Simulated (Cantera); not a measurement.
Charge: 1 mol C2H2, 1.1 mol NH3, 0.89 mol N2, 0.69 mol H2, at 360 Pa.

These are equilibrium values from Cantera (NASA tables, ideal gas, pure condensed phases), not measurements of a reactor. Candidate condensed phases: C, C6H6, C7H8, C8H18; 92 gas species. Equilibrium is a limit: real reactors are often held back by kinetics, nucleation or transport. All values below are at 1875 K.

Base state: H2 0.689, N2 0.298, H 0.00907, HCN 0.00395, C2H2 (acetylene) 0.000218, HNC 0.000176 (mole fractions); condensed: C(graphite).

Question: What changes in the equilibrium state with this change: C2H2 replaced by acetone?

Answer: 
```csv
species,before,after
H2,0.689,0.677
N2,0.298,0.183
CO,0,0.128
HCN,0.00395,0.00307
HNC,0.000176,0.000137
"C(graphite), mol",1.98,1.97
```
The feed counts by its element totals alone. Further candidate phases: H2O.
